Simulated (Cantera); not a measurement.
Input (Python, Cantera) and output of one run.

```python
import numpy as np
import cantera as ct

gas_names = [...]  # 95 gases of nasa_gas.yaml made of C, F, H
cond_names = """
    C(gr) C6H6(L) C7H8(L) C8H18(L),n-octa
""".split()


# ... load() reads the species with a 1 bar reference pressure and builds the phases ...
atoms = {
    'CHF3': {'C': 1, 'H': 1, 'F': 3},
    'F2': {'F': 2},
}
top_T = {'C(gr)': 4500}  # K; cautious upper limits of use, not melting points


# ... equilibrate(T, P, feed) seeds the gas with the atoms and calls Mixture.equilibrate('TP', solver="vcs", rtol=1e-11, max_steps=5000) ...
results = []
feed = {'CHF3': 1, 'F2': 0.068}  # mol
T = 3073  # K
P = 10000  # Pa
mix = equilibrate(T, P, feed)
results.append((T, P, feed, dict(zip(mix.species_names, mix.species_moles))))
print(gas.report(threshold=1e-06))
for i in range(1, mix.n_phases):
    print(f"{mix.phase(i).name:16s} {mix.phase_moles(i):12.5e} mol")
```

Output:

```
       temperature   3073 K
          pressure   10000 Pa
           density   0.0091139 kg/m^3
  mean mol. weight   23.286 kg/kmol
   phase of matter   gas

                          1 kg             1 kmol
                     ---------------   ---------------
          enthalpy        1.3874e+06        3.2308e+07  J
   internal energy        2.9022e+05        6.7581e+06  J
           entropy             11708        2.7263e+05  J/K
    Gibbs function        -3.459e+07       -8.0547e+08  J
 heat capacity c_p            1346.8             31362  J/K
 heat capacity c_v            989.75             23048  J/K

                      mass frac. Y      mole frac. X     chem. pot. / RT
                     ---------------   ---------------   ---------------
                 C        0.00051491        0.00099828            -3.759
                CF          0.085842          0.064462           -26.517
               CF2           0.21117          0.098333           -49.274
               CF3         0.0014817            0.0005           -72.032
               CF4         0.0003289        8.7028e-05           -94.789
                C2         0.0007085        0.00068681            -7.518
              C2F2        0.00017992        6.7554e-05           -53.033
               C2H        3.0578e-05        2.8448e-05           -24.898
              C2HF         4.016e-05        2.1241e-05           -47.656
                C3          0.010311         0.0066638           -11.277
                C4        5.6974e-05        2.7615e-05           -15.036
                C5        0.00039033        0.00015135           -18.795
                 F           0.39221           0.48073           -22.758
                F2        4.9452e-06        3.0306e-06           -45.515
                 H        8.4597e-05         0.0019543            -17.38
                HF           0.29664           0.34528           -40.138
                H2        8.5593e-07        9.8866e-06            -34.76
     [  +78 minor]        2.8231e-06        1.6993e-06

C(gr)             4.61999e-01 mol
```

Equilibrium computed with Cantera from the NASA thermochemical tables; the gas is ideal and each condensed phase is pure.
